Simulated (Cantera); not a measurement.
A freely propagating, adiabatic, planar premixed flame of C₂H₆ : O₂ : N₂ = 1 : 2.92 : 11 (molar parts), unburnt at 450 K and 0.987 atm; unity-Lewis-number transport, grid criteria slope 0.08 and curve 0.16, no radiation.

Model: GRI-Mech 3.0 (53 species, 325 reactions), integrated in Cantera. Unity Lewis numbers drop preferential diffusion, which matters most where H2 and H carry the flame. Burning velocities carry a grid error of a few per cent, more on coarse grids.

Q: Predict: laminar burning velocity; thermal thickness; peak x(C₂H); peak x(CH₂O).

A: 
| Property | Value |
|---|---|
| laminar burning velocity | 53.7 cm/s |
| thermal thickness | 0.421 mm |
| peak x(C₂H) | 3.35e-6 |
| peak x(CH₂O) | 0.00151 |
